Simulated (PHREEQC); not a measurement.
1 g of hydrous ferric oxide (600 m²/g; 0.2 weak and 0.005 strong sites per Fe, Dzombak-Morel constants, diffuse double layer) in 1 kg of water with 0.05 mol/kgw of an inert sodium salt and 0.091 mmol/kgw NaAsO2, at 25 °C; the pH is set by adding NaOH or the inert anion's acid. No oxygen is let in. No CO2 enters from the air. No solid was allowed to form.

Base run: PHREEQC, ion-association model, wateq4f.dat. Each further column changes one thing. The table gives surface charge σ (C/m²).

```csv
pH,base,background salt from 0.05 to 0.005 mol/kgw,oxide from 1 to 5 g/kgw,0.0095 mol/kgw H3BO3 added
3,0.345,(withheld),0.356,0.344
3.75,0.308,0.213,0.318,0.307
4.88,0.191,0.100,0.196,0.189
5.62,0.118,(withheld),0.120,0.117
6.38,0.064,0.026,0.065,0.063
7.12,0.029,(withheld),0.030,0.029
8.25,-0.004,-0.001,-0.004,-0.004
9,-0.026,(withheld),-0.026,-0.027
```

Complete the blanks.


- 3, background salt from 0.05 to 0.005 mol/kgw: 0.299
- 5.62, background salt from 0.05 to 0.005 mol/kgw: 0.054
- 7.12, background salt from 0.05 to 0.005 mol/kgw: 0.011
- 9, background salt from 0.05 to 0.005 mol/kgw: -0.009

The oxide is taken as insoluble; below pH 4 it would dissolve.
